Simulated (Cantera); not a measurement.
Mixture: CH₃OH : O₂ : N₂ : CO₂ = 1 : 2.88 : 13.8 : 1.4 (molar parts), at 7.10 bar, adiabatic and at constant pressure. Ignition delay is the time to a rise of 400 K.

Detailed kinetics in Cantera: GRI-Mech 3.0 (53 species, 325 reactions). GRI-Mech 3.0 was tuned for natural gas; its chemistry of methanol as a main component is partial and can be far from experiment.

At T0 = 1373 K, what is the delay, and which 5 reactions control it most (d ln τ / d ln k, from doubling and halving each rate constant)?

The delay is 0.213 ms.
| reaction | d ln τ / d ln k | faster rate |
|---|---|---|
| 2 OH (+M) <=> H2O2 (+M) | -0.26 | shortens it |
| CH2O + HO2 <=> H2O2 + HCO | -0.23 | shortens it |
| H + O2 <=> O + OH | -0.21 | shortens it |
| CH3 + OH (+M) <=> CH3OH (+M) | -0.17 | shortens it |
| CH3OH + OH <=> CH3O + H2O | -0.14 | shortens it |
